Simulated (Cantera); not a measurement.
Standard-state values (1 bar) from the NASA 1993 polynomials, evaluated with Cantera. Values are per mole of reaction as written; species without (g) are pure solids or liquids, kept so even where they would boil at 1 bar.

SF6(g) + 4 Mg(g) ⇌ 3 MgF2 + MgS, with ΔH° = -3086.3 kJ and ΔS° = -663.8 J/K at 300 K.

Question: How far is the shortcut ΔG° ≈ ΔH°(300 K) − T·ΔS°(300 K) from the full temperature-dependent value at 725, 825, 925, 1025, 1125 K?

Answer: 
| T (K) | shortcut (kJ) | full (kJ) | difference (kJ) | difference in log10 K |
|---|---|---|---|---|
| 725 | -2605.1 | -2616.6 | 11.5 | -0.83 |
| 825 | -2538.7 | -2555.4 | 16.7 | -1.06 |
| 925 | -2472.3 | -2494.9 | 22.6 | -1.28 |
| 1025 | -2406.0 | -2435.1 | 29.2 | -1.49 |
| 1125 | -2339.6 | -2375.9 | 36.3 | -1.69 |
The shortcut ignores the heat-capacity change of the reaction.
